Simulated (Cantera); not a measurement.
Input: 1 mol Pb, 9.2 mol NH3, 3.3 mol CO, held at 1673.15 K.

Equilibrium computed with Cantera from the NASA thermochemical tables; the gas is ideal and each condensed phase is pure. Candidate condensed phases: C, C6H6, C7H8, C8H18, H2O, Pb, PbO, PbO2, Pb3O4; 139 gas species. Kinetics and transport are ignored.

Task: At 2.40 bar, list the 5 most abundant gas species with their mole fractions, and the condensed phases.

Result: H2 0.607, N2 0.203, CO 0.145, Pb 0.0440, H2O 0.000497. Condensed: gas only.
